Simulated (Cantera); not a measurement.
What does this Cantera script print?

```python
import numpy as np
import cantera as ct

gas_names = """
    C CN CO CO2 C2 CCN CNC C2N2 C2O C3 C3O2 C4 C4N2 C5 N NCO NO NO2 NO3 N2 N2O O O2 O3 Si SiC SiC2 SiN
    SiO SiO2 Si2 Si2C Si2N Si3
""".split()
cond_names = """
    C(gr) Si(cr) Si(L) SiC(b) SiO2(Lqz) SiO2(hqz) SiO2(L) Si2N2O(s) Si3N4(a)
""".split()


# ... load() reads the species with a 1 bar reference pressure and builds the phases ...
atoms = {
    'SiC': {'Si': 1, 'C': 1},
    'O2': {'O': 2},
    'N2': {'N': 2},
}
top_T = {'C(gr)': 4500, 'SiC(b)': 3050, 'Si2N2O(s)': 2100, 'Si3N4(a)': 2400}  # K; cautious upper limits of use, not melting points


# ... equilibrate(T, P, feed) seeds the gas with the atoms and calls Mixture.equilibrate('TP', solver="vcs", rtol=1e-11, max_steps=5000) ...
results = []
feed = {'SiC': 1, 'O2': 0.0021, 'N2': 3.3}  # mol
for P in [0.1, 0.6, 3.6, 22, 130, 770, 4600, 28000, 170000, 1000000]:
    for T in [1023, 1123, 1223, 1323, 1423, 1523, 1623, 1723, 1823, 1923, 2023, 2123, 2223]:
        mix = equilibrate(T, P, feed)
        results.append((T, P, feed, dict(zip(mix.species_names, mix.species_moles))))

for T, P, feed, n in results:
    print(f"{T:7g} {P:10.4g}  " + (" + ".join(c for c in cond_names if n.get(c, 0) > 1e-12) or "gas only"))
```

It prints:

```
   1023        0.1  C(gr) + SiC(b) + Si2N2O(s)
   1123        0.1  SiC(b) + Si2N2O(s)
   1223        0.1  SiC(b) + Si2N2O(s)
   1323        0.1  SiC(b)
   1423        0.1  SiC(b)
   1523        0.1  SiC(b)
   1623        0.1  C(gr) + SiC(b)
   1723        0.1  C(gr) + SiC(b)
   1823        0.1  C(gr) + SiC(b)
   1923        0.1  C(gr)
   2023        0.1  C(gr)
   2123        0.1  C(gr)
   2223        0.1  C(gr)
   1023        0.6  C(gr) + Si2N2O(s) + Si3N4(a)
   1123        0.6  SiC(b) + Si2N2O(s)
   1223        0.6  SiC(b) + Si2N2O(s)
   1323        0.6  SiC(b)
   1423        0.6  SiC(b)
   1523        0.6  SiC(b)
   1623        0.6  SiC(b)
   1723        0.6  C(gr) + SiC(b)
   1823        0.6  C(gr) + SiC(b)
   1923        0.6  C(gr) + SiC(b)
   2023        0.6  C(gr)
   2123        0.6  C(gr)
   2223        0.6  C(gr)
   1023        3.6  C(gr) + Si2N2O(s) + Si3N4(a)
   1123        3.6  C(gr) + SiC(b) + Si2N2O(s)
   1223        3.6  SiC(b) + Si2N2O(s)
   1323        3.6  SiC(b) + Si2N2O(s)
   1423        3.6  SiC(b)
   1523        3.6  SiC(b)
   1623        3.6  SiC(b)
   1723        3.6  SiC(b)
   1823        3.6  C(gr) + SiC(b)
   1923        3.6  C(gr) + SiC(b)
   2023        3.6  C(gr) + SiC(b)
   2123        3.6  C(gr)
   2223        3.6  C(gr)
   1023         22  C(gr) + Si2N2O(s) + Si3N4(a)
   1123         22  C(gr) + Si2N2O(s) + Si3N4(a)
   1223         22  C(gr) + SiC(b) + Si2N2O(s)
   1323         22  SiC(b) + Si2N2O(s)
   1423         22  SiC(b) + Si2N2O(s)
   1523         22  SiC(b)
   1623         22  SiC(b)
   1723         22  SiC(b)
   1823         22  SiC(b)
   1923         22  C(gr) + SiC(b)
   2023         22  C(gr) + SiC(b)
   2123         22  C(gr) + SiC(b)
   2223         22  C(gr)
   1023        130  C(gr) + Si2N2O(s) + Si3N4(a)
   1123        130  C(gr) + Si2N2O(s) + Si3N4(a)
   1223        130  C(gr) + Si2N2O(s) + Si3N4(a)
   1323        130  SiC(b) + Si2N2O(s)
   1423        130  SiC(b) + Si2N2O(s)
   1523        130  SiC(b) + Si2N2O(s)
   1623        130  SiC(b)
   1723        130  SiC(b)
   1823        130  SiC(b)
   1923        130  SiC(b)
   2023        130  C(gr) + SiC(b)
   2123        130  C(gr) + SiC(b)
   2223        130  C(gr) + SiC(b)
   1023        770  C(gr) + Si2N2O(s) + Si3N4(a)
   1123        770  C(gr) + Si2N2O(s) + Si3N4(a)
   1223        770  C(gr) + Si2N2O(s) + Si3N4(a)
   1323        770  C(gr) + Si2N2O(s) + Si3N4(a)
   1423        770  SiC(b) + Si2N2O(s)
   1523        770  SiC(b) + Si2N2O(s)
   1623        770  SiC(b) + Si3N4(a)
   1723        770  SiC(b)
   1823        770  SiC(b)
   1923        770  SiC(b)
   2023        770  SiC(b)
   2123        770  C(gr) + SiC(b)
   2223        770  C(gr) + SiC(b)
   1023       4600  C(gr) + Si2N2O(s) + Si3N4(a)
   1123       4600  C(gr) + Si2N2O(s) + Si3N4(a)
   1223       4600  C(gr) + Si2N2O(s) + Si3N4(a)
   1323       4600  C(gr) + Si2N2O(s) + Si3N4(a)
   1423       4600  C(gr) + Si2N2O(s) + Si3N4(a)
   1523       4600  SiC(b) + Si2N2O(s)
   1623       4600  SiC(b) + Si3N4(a)
   1723       4600  SiC(b) + Si3N4(a)
   1823       4600  SiC(b)
   1923       4600  SiC(b)
   2023       4600  SiC(b)
   2123       4600  SiC(b)
   2223       4600  SiC(b)
   1023    2.8e+04  C(gr) + Si2N2O(s) + Si3N4(a)
   1123    2.8e+04  C(gr) + Si2N2O(s) + Si3N4(a)
   1223    2.8e+04  C(gr) + Si2N2O(s) + Si3N4(a)
   1323    2.8e+04  C(gr) + Si2N2O(s) + Si3N4(a)
   1423    2.8e+04  C(gr) + Si2N2O(s) + Si3N4(a)
   1523    2.8e+04  C(gr) + Si2N2O(s) + Si3N4(a)
   1623    2.8e+04  SiC(b) + Si2N2O(s) + Si3N4(a)
   1723    2.8e+04  SiC(b) + Si3N4(a)
   1823    2.8e+04  SiC(b) + Si3N4(a)
   1923    2.8e+04  SiC(b) + Si3N4(a)
   2023    2.8e+04  SiC(b)
   2123    2.8e+04  SiC(b)
   2223    2.8e+04  SiC(b)
   1023    1.7e+05  C(gr) + Si2N2O(s) + Si3N4(a)
   1123    1.7e+05  C(gr) + Si2N2O(s) + Si3N4(a)
   1223    1.7e+05  C(gr) + Si2N2O(s) + Si3N4(a)
   1323    1.7e+05  C(gr) + Si2N2O(s) + Si3N4(a)
   1423    1.7e+05  C(gr) + Si2N2O(s) + Si3N4(a)
   1523    1.7e+05  C(gr) + Si2N2O(s) + Si3N4(a)
   1623    1.7e+05  C(gr) + Si2N2O(s) + Si3N4(a)
   1723    1.7e+05  C(gr) + Si3N4(a)
   1823    1.7e+05  SiC(b) + Si3N4(a)
   1923    1.7e+05  SiC(b) + Si3N4(a)
   2023    1.7e+05  SiC(b) + Si3N4(a)
   2123    1.7e+05  SiC(b) + Si3N4(a)
   2223    1.7e+05  SiC(b)
   1023      1e+06  C(gr) + Si2N2O(s) + Si3N4(a)
   1123      1e+06  C(gr) + Si2N2O(s) + Si3N4(a)
   1223      1e+06  C(gr) + Si2N2O(s) + Si3N4(a)
   1323      1e+06  C(gr) + Si2N2O(s) + Si3N4(a)
   1423      1e+06  C(gr) + Si2N2O(s) + Si3N4(a)
   1523      1e+06  C(gr) + Si2N2O(s) + Si3N4(a)
   1623      1e+06  C(gr) + Si2N2O(s) + Si3N4(a)
   1723      1e+06  C(gr) + Si2N2O(s) + Si3N4(a)
   1823      1e+06  C(gr) + Si3N4(a)
   1923      1e+06  C(gr) + Si3N4(a)
   2023      1e+06  SiC(b) + Si3N4(a)
   2123      1e+06  SiC(b) + Si3N4(a)
   2223      1e+06  SiC(b) + Si3N4(a)
```

These are equilibrium values from Cantera (NASA tables, ideal gas, pure condensed phases), not measurements of a reactor. N2 is the only nitrogen source here; it is nearly inert below about 1500 K, so the nitride shown seldom forms there in practice. Mutual solubility and eutectic melting of coexisting phases are not modelled.
